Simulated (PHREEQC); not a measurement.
0.15 g of hydrous ferric oxide (600 m²/g; 0.2 weak and 0.005 strong sites per Fe, Dzombak-Morel constants, diffuse double layer) in 1 kg of water with 0.05 mol/kgw of an inert sodium salt, at 25 °C; the pH is set by adding NaOH or the inert anion's acid. Oxygen alone is held at its pressure in air (log pO2 = -0.68). CO2 from the air is kept out. Precipitation was switched off in this run.

Base run: PHREEQC, ion-association model, wateq4f.dat. Each further column changes one thing. The table gives surface charge σ (C/m²).

```tsv
pH	base	background salt from 0.05 to 0.005 mol/kgw	oxide from 0.15 to 0.75 g/kgw	0.00028 mol/kgw NaAsO2 added
3	0.357	0.303	0.357	0.231
4.5	0.238	0.131	0.239	0.119
5.5	0.130	0.060	0.130	0.070
7	0.034	0.013	0.034	0.022
8.5	-0.010	-0.004	-0.010	-0.007
9.5	-0.046	-0.018	-0.046	-0.033
11	-0.158	-0.081	-0.159	-0.141
```

The oxide is taken as insoluble; below pH 4 it would dissolve.
